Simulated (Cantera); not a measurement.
Mixture: C2H4 : O2 : N2 = 1 : 1.76 : 4.76 (molar parts), at 10500 Torr, adiabatic and at constant pressure. Ignition delay is the time to a rise of 400 K.

Computed with Cantera and GRI-Mech 3.0 (53 species, 325 reactions). GRI-Mech 3.0 was tuned for natural gas; its chemistry of ethylene as a main component is partial and can be far from experiment. The pressure lies above the range GRI-Mech 3.0 was tuned for (to about 10 atm).

Problem. Predict: delay at 1150 K; delay at 1250 K; delay at 1350 K; delay at 1450 K; delay at 1550 K; apparent activation energy between 1500 and 1600 K.

Solution. 
| Item | Result |
|---|---|
| delay at 1150 K | 2.52 ms |
| delay at 1250 K | 0.264 ms |
| delay at 1350 K | 33.7 µs |
| delay at 1450 K | 6.91 µs |
| delay at 1550 K | 2.60 µs |
| apparent activation energy between 1500 and 1600 K | 150 kJ/mol |
